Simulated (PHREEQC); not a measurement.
A solution holds 0.05 mol/kgw HBr, 0.011 mol/kgw FeCl3 and 0.00011 mol/kgw CuCl2, at 25 °C. It is in equilibrium with CO2 at log p = -2 (atm). Otherwise closed; pH follows from the charge balance.

Equilibrium calculation in PHREEQC: ion-association model, phreeqc.dat.

Problem. Give the saturation index SI = log(IAP/K) of Goethite (FeOOH), Hematite (Fe2O3), before anything precipitates. Which could form?

Solution. Goethite +2.26; Hematite +6.53. Supersaturated: Goethite, Hematite. (pH 1.38.)
